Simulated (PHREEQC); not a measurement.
Part of a PHREEQC output (ion-association model, phreeqc.dat) (species under 1e-09 mol/kgw left out):

```
Initial solution 1.

-----------------------------Solution composition------------------------------

	Elements           Molality       Moles

	F                 3.900e-02   3.900e-02
	N(-3)             3.300e-02   3.300e-02
	Na                6.000e-03   6.000e-03

----------------------------Description of solution----------------------------

                                       pH  =   6.283      Charge balance
                                       pe  =   4.000
    Specific Conductance (µS/cm,  25°C)  = 4303
                        Density (g/cm³)  =   0.99797
                               Volume (L)  =   1.00351
                        Activity of water  =   0.999
                 Ionic strength (mol/kgw)  =   3.888e-02
                       Mass of water (kg)  =   1.000e+00
                 Total alkalinity (eq/kg)  =   2.203e-12
                       Temperature (°C)  =  25.00
                  Electrical balance (eq)  =  -4.376e-12
 Percent error, 100*(Cat-|An|)/(Cat+|An|)  =  -0.00
                               Iterations  =   4
                                  Total H  = 1.111444e+02
                                  Total O  = 5.550622e+01

----------------------------Distribution of species----------------------------

                                               Log       Log       Log    mole V
   Species          Molality    Activity  Molality  Activity     Gamma  cm³/mol

   H+              6.037e-07   5.215e-07    -6.219    -6.283    -0.064      0.00
   OH-             2.341e-08   1.938e-08    -7.631    -7.713    -0.082     -3.91
   H2O             5.551e+01   9.987e-01     1.744    -0.001     0.000     18.07
F             3.900e-02
   F-              3.888e-02   3.219e-02    -1.410    -1.492    -0.082     -1.16
   NaF             9.099e-05   9.180e-05    -4.041    -4.037     0.004      7.26
   HF              2.495e-05   2.518e-05    -4.603    -4.599     0.004     12.50
   HF2-            3.722e-06   3.110e-06    -5.429    -5.507    -0.078     22.22
N(-3)         3.300e-02
   NH4+            3.297e-02   2.701e-02    -1.482    -1.568    -0.087     18.09
   NH3             2.925e-05   2.952e-05    -4.534    -4.530     0.004     24.42
Na            6.000e-03
   Na+             5.909e-03   4.956e-03    -2.228    -2.305    -0.076     -1.25
   NaF             9.099e-05   9.180e-05    -4.041    -4.037     0.004      7.26

------------------------------Saturation indices-------------------------------

  Phase               SI** log IAP   log K(298 K,   1 atm)

  H2(g)           -20.61    -23.72   -3.10  H2
  H2O(g)           -1.50     -0.00    1.50  H2O
  NH3(g)           -6.33     -4.53    1.80  NH3
  O2(g)           -42.06    -44.95   -2.89  O2

**For a gas, SI = log10(fugacity). Fugacity = pressure * phi / 1 atm.
  For ideal gases, phi = 1.
```

Q: What share of the Na does its main species hold, and what mean charge does dissolved Na carry?

A: Na+ holds 98 % of the Na; over all its species the charge per Na is 0.98.

This is a speciation only: nothing precipitates in the calculation. Species that the database lacks are ignored. Rows of some solids may be left out of the saturation table. The pe isn't typed and stays at its default of 4, so the indices of metals, sulfur and redox gases mean little.
